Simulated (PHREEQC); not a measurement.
Solution (25 °C): 22 mmol/kgw H3AsO4, 0.49 mmol/kgw NaHCO3 and 0.71 mmol/kgw FeCl3. Closed to the air; pH follows from the charge balance.

All values are PHREEQC results (ion-association model, wateq4f.dat), not measurements.

Q: The ionic strength comes out as 0.0128 mol/kgw. What activity coefficients do FeCl+2, FeOH+2, Fe+3, Cl-, H+ get?

A: FeCl+2 0.64, FeOH+2 0.64, Fe+3 0.41, Cl- 0.89, H+ 0.91.

This is a speciation only: nothing precipitates in the calculation. Saturation is exceeded, for instance for Hematite (slow to form), Goethite (slow to form); the values hold only as long as no solid forms. The database's scorodite may be far more soluble than the real mineral, and it has no iron arsenate complexes; the constant wasn't checked at its source.
